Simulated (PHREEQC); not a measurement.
0.31 g of hydrous ferric oxide (600 m²/g; 0.2 weak and 0.005 strong sites per Fe, Dzombak-Morel constants, diffuse double layer) in 1 kg of water with 0.3 mol/kgw of an inert sodium salt and 1.6e-06 mol/kgw Ag2SO4, at 25 °C; the pH is set by adding NaOH or the inert anion's acid. O2 is buffered at 0.21 atm. CO2 from the air is kept out. No solid was allowed to form.

Base run: PHREEQC, ion-association model, wateq4f.dat. Each further column changes one thing. The table gives Ag sorbed (%).

```tsv
pH	base	no electrostatic term (-no_edl)	background salt from 0.3 to 0.03 mol/kgw	oxide from 0.31 to 1.6 g/kgw	0.0012 mol/kgw CuCl2 added
4	0.0	0.0	0.1	0.1	0.0
4.38	0.1	0.0	0.3	0.3	0.0
5.12	1.0	0.0	2.1	4.8	0.0
5.5	3.1	0.1	5.4	14.3	0.0
5.88	8.7	0.7	12.8	33.2	0.0
6.62	39.0	14.9	44.9	77.6	0.0
7	61.1	43.4	65.6	89.8	0.0
7.38	79.1	73.6	81.7	95.7	0.1
8.12	95.4	95.4	96.0	99.2	0.5
8.5	98.0	97.8	98.3	99.7	1.3
8.88	99.1	98.8	99.3	99.9	3.2
9.62	99.8	99.3	99.9	100.0	16.3
10	99.9	99.4	99.9	100.0	32.2
```

 In at least one series the solution becomes supersaturated in solids that the run did not let form, among them Tenorite, Brochantite, Antlerite, Atacamite, Cerargyrite. The database's constant for dissolved Cu(OH)2 is higher than later reviews accept.
